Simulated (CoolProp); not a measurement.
A simple Rankine cycle with isopentane: condensing at 299.15 K, boiler at 1.24 MPa, turbine inlet 405.2 K, turbine efficiency 0.9, pump efficiency 0.6, no recuperator. Each further row changes one setting.

Values from CoolProp's reference Helmholtz-energy equation of state, Lemmon 2006. It is a short technical equation, of lower accuracy than the large ones.

| case | thermal efficiency (%) | net work (kJ/kg) | heat in (kJ/kg) | turbine exit temperature (K) | volume ratio over the turbine |
|---|---|---|---|---|---|
| as stated | 16.8 | 85.6 | 510 | 343.6 | 14.2 |
| turbine inlet 425.2 K | 16.6 | 92.7 | 560 | 365.7 | 13.6 |
| condensing temperature 291.15 K | 18.1 | 95.4 | 528 | 337.9 | 18.7 |
| boiler pressure 0.868 MPa | 14.9 | 78.2 | 525 | 355.4 | 9.24 |
| turbine efficiency 0.8 | 14.9 | 75.8 | 510 | 348.8 | 14.4 |
